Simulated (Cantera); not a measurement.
Source: NASA polynomial tables (part measured, part estimated), evaluated in Cantera. Values are per mole of reaction as written; species without (g) are pure solids or liquids, kept so even where they would boil at 1 bar. TiO: taken at fixed stoichiometry.

O3(g) + 4 TiO ⇌ Ti4O7

| T (K) | ΔH° (kJ) | ΔS° (J/K) | ΔG° (kJ) | log10 K |
|---|---|---|---|---|
| 375 | -1374.7 | -176.5 | -1308.5 | 182.26 |
| 400 | -1374.3 | -175.5 | -1304.1 | 170.30 |
| 425 | -1373.9 | -174.5 | -1299.8 | 159.74 |
| 450 | -1373.5 | -173.5 | -1295.4 | 150.36 |
| 475 | ? | ? | ? | ? |
| 500 | ? | ? | ? | ? |
| 525 | ? | ? | ? | ? |

**Question.** What belongs in the gaps?

**Answer.** 
- 475, ΔH° (kJ): -1373.0
- 475, ΔS° (J/K): -172.5
- 475, ΔG° (kJ): -1291.1
- 475, log10 K: 141.97
- 500, ΔH° (kJ): -1372.6
- 500, ΔS° (J/K): -171.6
- 500, ΔG° (kJ): -1286.8
- 500, log10 K: 134.43
- 525, ΔH° (kJ): -1372.1
- 525, ΔS° (J/K): -170.7
- 525, ΔG° (kJ): -1282.5
- 525, log10 K: 127.60
